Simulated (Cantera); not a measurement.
# Ignition delay

Mixture: C2H4 : O2 : N2 = 1 : 2.5 : 15.8 (molar parts), at 1.00 bar, adiabatic and at constant pressure. Ignition delay is the time to a rise of 400 K.

Computed with Cantera and GRI-Mech 3.0 (53 species, 325 reactions). GRI-Mech 3.0 was tuned for natural gas; its chemistry of ethylene as a main component is partial and can be far from experiment.

| T0 (K) | delay (ms) |
|---|---|
| 1150 | 2.07 |
| 1250 | 0.228 |
| 1350 | 0.0924 |
| 1450 | 0.0532 |
| 1550 | 0.0352 |
| 1650 | 0.0251 |
| 1750 | 0.0188 |
| 1850 | 0.0146 |

```yaml
apparent activation energy between 1650 and 1850 K: 69 kJ/mol
```
